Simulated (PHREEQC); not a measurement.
PHREEQC input (ion-association model, phreeqc.dat):

```
SOLUTION 1
  temp 55
  units mol/kgw
  pH 7 charge
  S(6) 0.28
  Li 0.56
END
```

Output (species under 1e-10 mol/kgw left out):

```
Initial solution 1.

-----------------------------Solution composition------------------------------

	Elements           Molality       Moles

	Li                5.600e-01   5.600e-01
	S(6)              2.800e-01   2.800e-01

----------------------------Description of solution----------------------------

                                       pH  =   6.970      Charge balance
                                       pe  =   4.000
    Specific Conductance (µS/cm,  55°C)  = 47536
                        Density (g/cm³)  =   1.01249
                               Volume (L)  =   1.01806
                        Activity of water  =   0.987
                 Ionic strength (mol/kgw)  =   6.895e-01
                       Mass of water (kg)  =   1.000e+00
                 Total alkalinity (eq/kg)  =   1.552e-16
                       Temperature (°C)  =  55.00
                  Electrical balance (eq)  =  -1.605e-12
 Percent error, 100*(Cat-|An|)/(Cat+|An|)  =  -0.00
                               Iterations  =   5
                                  Total H  = 1.110124e+02
                                  Total O  = 5.662622e+01

----------------------------Distribution of species----------------------------

                                               Log       Log       Log    mole V
   Species          Molality    Activity  Molality  Activity     Gamma  cm³/mol

   OH-             1.138e-06   6.737e-07    -5.944    -6.172    -0.228     -2.11
   H+              1.441e-07   1.072e-07    -6.841    -6.970    -0.128      0.00
   H2O             5.551e+01   9.870e-01     1.744    -0.006     0.000     18.28
Li            5.600e-01
   Li+             4.848e-01   3.289e-01    -0.314    -0.483    -0.168     -1.17
   LiSO4-          7.525e-02   4.880e-02    -1.124    -1.312    -0.188     (0)
S(6)          2.800e-01
   SO4-2           2.048e-01   3.399e-02    -0.689    -1.469    -0.780     20.07
   LiSO4-          7.525e-02   4.880e-02    -1.124    -1.312    -0.188     (0)
   HSO4-           9.940e-07   7.312e-07    -6.003    -6.136    -0.133     42.23

------------------------------Saturation indices-------------------------------

  Phase               SI** log IAP   log K(328 K,   1 atm)

  H2(g)           -22.07    -25.21   -3.14  H2
  H2O(g)           -0.82     -0.01    0.81  H2O
  O2(g)           -30.13    -33.18   -3.05  O2

**For a gas, SI = log10(fugacity). Fugacity = pressure * phi / 1 atm.
  For ideal gases, phi = 1.
```

No solid was allowed to form. Constants without temperature data keep their 25 °C values here. Rows of some solids may be left out of the saturation table. The pe isn't typed and stays at its default of 4, so the indices of metals, sulfur and redox gases mean little. The printed conductance leaves out ions that have no diffusion coefficient in the database. Solids whose constants lack an enthalpy keep their 25 °C log K in the table.
